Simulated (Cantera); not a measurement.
Standard-state values (1 bar) from the NASA 1993 polynomials, evaluated with Cantera. Values are per mole of reaction as written; species without (g) are pure solids or liquids, kept so even where they would boil at 1 bar.

2 Si3N4 + O3(g) = 3 Si2N2O + 2 N(g)

| T (K) | ΔH° (kJ) | ΔS° (J/K) | ΔG° (kJ) | log10 K |
|---|---|---|---|---|
| 1473 | … | … | … | … |
| 1498 | … | … | … | … |
| 1523 | … | … | … | … |
| 1548 | … | … | … | … |
| 1573 | -512.7 | 35.2 | -568.0 | 18.86 |

Q: Fill in the missing entries.

A: 
- 1473, ΔH° (kJ): -513.4
- 1473, ΔS° (J/K): 34.7
- 1473, ΔG° (kJ): -564.5
- 1473, log10 K: 20.02
- 1498, ΔH° (kJ): -513.2
- 1498, ΔS° (J/K): 34.8
- 1498, ΔG° (kJ): -565.4
- 1498, log10 K: 19.71
- 1523, ΔH° (kJ): -513.0
- 1523, ΔS° (J/K): 34.9
- 1523, ΔG° (kJ): -566.2
- 1523, log10 K: 19.42
- 1548, ΔH° (kJ): -512.9
- 1548, ΔS° (J/K): 35.1
- 1548, ΔG° (kJ): -567.1
- 1548, log10 K: 19.14
